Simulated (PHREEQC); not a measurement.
Part of a PHREEQC output (Pitzer model, pitzer.dat) (species under 1e-09 mol/kgw left out):

```
Initial solution 1.

-----------------------------Solution composition------------------------------

	Elements           Molality       Moles

	C(4)              1.300e-04   1.300e-04
	Li                2.600e-04   2.600e-04

----------------------------Description of solution----------------------------

                                       pH  =   9.083      Charge balance
                                       pe  =   4.000
    Specific Conductance (µS/cm,  60°C)  = 76
                        Density (g/cm³)  =   0.98320
                               Volume (L)  =   1.01710
                        Activity of water  =   1.000
                 Ionic strength (mol/kgw)  =   2.708e-04
                       Mass of water (kg)  =   1.000e+00
                 Total alkalinity (eq/kg)  =   2.600e-04
                       Total CO2 (mol/kg)  =   1.300e-04
                       Temperature (°C)  =  60.00
                  Electrical balance (eq)  =   6.228e-15
 Percent error, 100*(Cat-|An|)/(Cat+|An|)  =   0.00
                               Iterations  =   9
                         Gamma iterations  =   3
                      Osmotic coefficient  =   0.99281
                         Density of water  =   0.98319
                                  Total H  = 1.110127e+02
                                  Total O  = 5.550673e+01

----------------------------Distribution of species----------------------------

                                                    MacInnes  MacInnes
                                MacInnes       Log       Log       Log    mole V
   Species          Molality    Activity  Molality  Activity     Gamma  cm³/mol

   OH-             1.194e-04   1.170e-04    -3.923    -3.932    -0.009     -3.97
   H2O             5.551e+01   1.000e+00     1.744    -0.000     0.000     18.32
C(4)          1.300e-04
   HCO3-           1.190e-04   1.166e-04    -3.924    -3.933    -0.009     25.83
   CO3-2           1.077e-05   9.910e-06    -4.968    -5.004    -0.036     -3.32
   CO2             1.833e-07   1.833e-07    -6.737    -6.737    -0.000     36.19
Li            2.600e-04
   Li+             2.600e-04   2.548e-04    -3.585    -3.594    -0.009     -2.23

------------------------------Saturation indices-------------------------------

  Phase               SI** log IAP   log K(333 K,   1 atm)

  CO2(g)           -4.95     -6.74   -1.78  CO2
  H2O(g)           -0.71     -0.00    0.71  H2O

**For a gas, SI = log10(fugacity). Fugacity = pressure * phi / 1 atm.
  For ideal gases, phi = 1.
```

Task: What share of the C does its main species hold, and what mean charge does dissolved C carry?

Result: HCO3- holds 92 % of the C; over all its species the charge per C is -1.08.

This is a speciation only: nothing precipitates in the calculation. Complexes and solids missing from the database can't appear. Constants without temperature data keep their 25 °C values here. Rows of some solids may be left out of the saturation table. The pe isn't typed and stays at its default of 4, so the indices of metals, sulfur and redox gases mean little. Solids whose constants lack an enthalpy keep their 25 °C log K in the table.
